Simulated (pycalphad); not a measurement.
All values are pycalphad results on the COST 507 light-alloy database (1999) (1 atm), not direct measurements. The database dates from 1999; later assessments differ in places, in temperatures and in the compounds included. Diffusion is slow at the low end, where real alloys seldom reach equilibrium.

Question: Which phases does B-76 at.% Hf hold at 454 °C, with what compositions and amounts?

Answer: BM with 50.0 at.% Hf and hcp with >99.99 at.% Hf. The lever rule gives (76 − 50.0)/(100.0 − 50.0) = 0.52 of hcp and 0.48 of BM.

Question: Which phases does B-28 at.% Hf hold at 1077 °C, with what compositions and amounts?

Answer: β-boron with none at.% Hf and B2M with 33.3 at.% Hf. The lever rule gives (28 − 0.0)/(33.3 − 0.0) = 0.84 of B2M and 0.16 of β-boron.

Question: Which phases does B-30 at.% Hf hold at 2777 °C, with what compositions and amounts?

Answer: liquid with 9.3 at.% Hf and B2M with 33.3 at.% Hf. The lever rule gives (30 − 9.3)/(33.3 − 9.3) = 0.86 of B2M and 0.14 of liquid.

Question: Which phases does B-42 at.% Hf hold at 2097 °C, with what compositions and amounts?

Answer: B2M with 33.3 at.% Hf and BM with 50.0 at.% Hf. The lever rule gives (42 − 33.3)/(50.0 − 33.3) = 0.52 of BM and 0.48 of B2M.

Database names, with the compositions (at.%) that they take in these runs: B2M: B 67 Hf 33; BM: B 50 Hf 50. An entry "none" or "no" means that the model of the phase leaves that element out.
